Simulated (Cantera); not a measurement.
Cantera with NASA thermochemical tables; ideal gases at 1 bar, condensed phases pure. Values are per mole of reaction as written; species without (g) are pure solids or liquids, kept so even where they would boil at 1 bar.

3 Al2O(g) = 6 Al + O3(g)

```json
[
 {"T (K)": "300", "ΔH° (kJ)": "577.4", "ΔS° (J/K)": "-348.0", "ΔG° (kJ)": "681.8", "log10 K": "-118.71", "condensed phases": "Al(s)"},
 {"T (K)": "2373", "ΔH° (kJ)": "(withheld)", "ΔS° (J/K)": "(withheld)", "ΔG° (kJ)": "(withheld)", "log10 K": "(withheld)", "condensed phases": "Al(l)"},
 {"T (K)": "2448", "ΔH° (kJ)": "(withheld)", "ΔS° (J/K)": "(withheld)", "ΔG° (kJ)": "(withheld)", "log10 K": "(withheld)", "condensed phases": "Al(l)"},
 {"T (K)": "2523", "ΔH° (kJ)": "783.4", "ΔS° (J/K)": "-161.6", "ΔG° (kJ)": "1191.1", "log10 K": "-24.66", "condensed phases": "Al(l)"},
 {"T (K)": "2598", "ΔH° (kJ)": "789.9", "ΔS° (J/K)": "-159.1", "ΔG° (kJ)": "1203.2", "log10 K": "-24.19", "condensed phases": "Al(l)"},
 {"T (K)": "2673", "ΔH° (kJ)": "796.4", "ΔS° (J/K)": "-156.6", "ΔG° (kJ)": "1215.0", "log10 K": "-23.74", "condensed phases": "Al(l)"},
 {"T (K)": "2748", "ΔH° (kJ)": "(withheld)", "ΔS° (J/K)": "(withheld)", "ΔG° (kJ)": "(withheld)", "log10 K": "(withheld)", "condensed phases": "Al(l)"},
 {"T (K)": "2823", "ΔH° (kJ)": "809.9", "ΔS° (J/K)": "-151.7", "ΔG° (kJ)": "1238.1", "log10 K": "-22.91", "condensed phases": "Al(l)"},
 {"T (K)": "2898", "ΔH° (kJ)": "816.7", "ΔS° (J/K)": "-149.3", "ΔG° (kJ)": "1249.4", "log10 K": "-22.52", "condensed phases": "Al(l)"}
]
```

Task: Fill in the missing entries.

Result: 
- 2373, ΔH° (kJ): 770.9
- 2373, ΔS° (J/K): -166.7
- 2373, ΔG° (kJ): 1166.5
- 2373, log10 K: -25.68
- 2448, ΔH° (kJ): 777.1
- 2448, ΔS° (J/K): -164.1
- 2448, ΔG° (kJ): 1178.9
- 2448, log10 K: -25.15
- 2748, ΔH° (kJ): 803.1
- 2748, ΔS° (J/K): -154.1
- 2748, ΔG° (kJ): 1226.6
- 2748, log10 K: -23.32
